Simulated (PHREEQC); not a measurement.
PHREEQC input (ion-association model, wateq4f.dat):

```
SOLUTION 1
  temp 63
  units mol/kgw
  pH 7 charge
  Br 0.42
  Sr 0.21
  S(6) 0.0018
END
```

Output:

```
Initial solution 1.

-----------------------------Solution composition------------------------------

	Elements           Molality       Moles

	Br                4.200e-01   4.200e-01
	S(6)              1.800e-03   1.800e-03
	Sr                2.100e-01   2.100e-01

----------------------------Description of solution----------------------------

                                       pH  =   2.584      Charge balance
                                       pe  =   4.000
                        Activity of water  =   0.989
                 Ionic strength (mol/kgw)  =   6.307e-01
                       Mass of water (kg)  =   1.000e+00
                 Total alkalinity (eq/kg)  =  -3.600e-03
                       Temperature (°C)  =  63.00
                  Electrical balance (eq)  =  -4.969e-14
 Percent error, 100*(Cat-|An|)/(Cat+|An|)  =  -0.00
                               Iterations  =   8
                                  Total H  = 1.110160e+02
                                  Total O  = 5.551342e+01

----------------------------Distribution of species----------------------------

                                               Log       Log       Log    mole V
   Species          Molality    Activity  Molality  Activity     Gamma  cm³/mol

   H+              3.502e-03   2.604e-03    -2.456    -2.584    -0.129      0.00
   OH-             6.943e-11   4.127e-11   -10.158   -10.384    -0.226     (0)
   H2O             5.551e+01   9.892e-01     1.744    -0.005     0.000     18.35
Br            4.200e-01
   Br-             4.200e-01   3.048e-01    -0.377    -0.516    -0.139     (0)
H(0)          5.938e-17
   H2              2.969e-17   3.433e-17   -16.527   -16.464     0.063     (0)
O(0)          0.000e+00
   O2              0.000e+00   0.000e+00   -48.647   -48.584     0.063     (0)
S(6)          1.800e-03
   SrSO4           1.128e-03   1.304e-03    -2.948    -2.885     0.063     (0)
   SO4-2           5.735e-04   9.645e-05    -3.241    -4.016    -0.774     (0)
   HSO4-           9.847e-05   6.233e-05    -4.007    -4.205    -0.199     (0)
Sr            2.100e-01
   Sr+2            2.089e-01   4.664e-02    -0.680    -1.331    -0.651     (0)
   SrSO4           1.128e-03   1.304e-03    -2.948    -2.885     0.063     (0)
   SrOH+           1.398e-12   9.085e-13   -11.854   -12.042    -0.187     (0)

------------------------------Saturation indices-------------------------------

  Phase               SI** log IAP   log K(336 K,   1 atm)

  Celestite         1.47     -5.35   -6.81  SrSO4
  H2(g)           -13.17    -16.46   -3.30  H2
  H2O(g)           -0.64     -0.00    0.64  H2O
  O2(g)           -45.51    -48.58   -3.07  O2

**For a gas, SI = log10(fugacity). Fugacity = pressure * phi / 1 atm.
  For ideal gases, phi = 1.
```

Precipitation was switched off in this run. Saturation is exceeded, for instance for Celestite; the values hold only as long as no solid forms. Away from 25 °C the constants follow the database's enthalpies or fits; those with neither stay at their 25 °C values. Rows of some solids may be left out of the saturation table. The pe isn't typed and stays at its default of 4, so the indices of metals, sulfur and redox gases mean little. Solids whose constants lack an enthalpy keep their 25 °C log K in the table.
